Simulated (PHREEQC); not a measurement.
A PHREEQC input (ion-association model, wateq4f.dat):

```
SOLUTION 1
  temp 20
  units mg/L
  pH 6.88 charge
  pe 12.3
  Na 1.04
  K 0.00205
  Ca 2.26
  Mg 0.947
  Cl 6.57
  S(6) 0.32 as SO4
  Alkalinity 2.79 as HCO3
  Si 0.00449 as SiO2
  Ba 0.355
  Ni 0.00258
  Sr 0.0754
  Zn 0.129
  Pb 0.952
END
USE solution 1
EQUILIBRIUM_PHASES 1
  Quartz 0 0.5
  Celestite 0 0
  CO2(g) -2.5 10
END
```

It stops with these messages:

```
ERROR: pH adustment cannot attain charge balance when alkalinity is fixed.
ERROR: Program terminating due to input errors.
```

The fault: pH asked from the charge balance while alkalinity is fixed. The line should read `pH 6.88` where the input has `pH 6.88 charge`. With the mend the run ends at pH 5.95 and ionic strength 0.000356 mol/kgw.
